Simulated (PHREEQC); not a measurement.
## Nickel, zinc or cadmium bath: speciation

Dissolve 0.033 mol/kgw CdCl2, 0.0082 mol/kgw KCl and 0.0022 mol/kgw FeSO4 at 25 °C. It is in equilibrium with CO2 at log p = 0 (atm). Otherwise closed; pH follows from the charge balance.

The numbers come from PHREEQC with the ion-association model, phreeqc.dat.

Task: Give the saturation index SI = log(IAP/K) of Siderite (FeCO3), Melanterite (FeSO4:7H2O), Otavite (CdCO3), Sylvite (KCl), before anything precipitates. Which could form?

Result: Siderite -2.56; Melanterite -4.08; Otavite -0.68; Sylvite -4.49. All of them are undersaturated. (pH 3.87.)

A positive SI says that a solid can form, not how fast.
